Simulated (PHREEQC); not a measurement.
0.23 mol of Quartz (SiO2) reacts with 1 kg of water at 25 °C by the database's rate law, with 3.8 m² per mol, salt factor 1. Oxygen is held at 0.21 atm. No CO2 enters from the air. Precipitation was switched off in this run.

Equilibrium calculation in PHREEQC: ion-association model, phreeqc.dat.

Question: Predict SI of Quartz at time (s) = 7540, 754000, 3000000.

Answer: 
```json
[
 {"time (s)": "7540", "SI of Quartz": "-5.89"},
 {"time (s)": "754000", "SI of Quartz": "-3.89"},
 {"time (s)": "3000000", "SI of Quartz": "-3.29"}
]
```
